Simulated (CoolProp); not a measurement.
R1234yf at 284.27 K and 0.215 MPa is throttled through a valve to 0.0325 MPa with no heat exchange. Each further row changes one setting.

Values from CoolProp's reference Helmholtz-energy equation of state, Lemmon 2022.

```json
[
 {"case": "as stated", "temperature change (K)": "-4.1", "final density (kg/m³)": "1.60"},
 {"case": "outlet pressure 0.00975 MPa", "temperature change (K)": "-4.6", "final density (kg/m³)": "0.479"},
 {"case": "outlet pressure 0.0423 MPa", "temperature change (K)": "-3.8", "final density (kg/m³)": "2.09"}
]
```
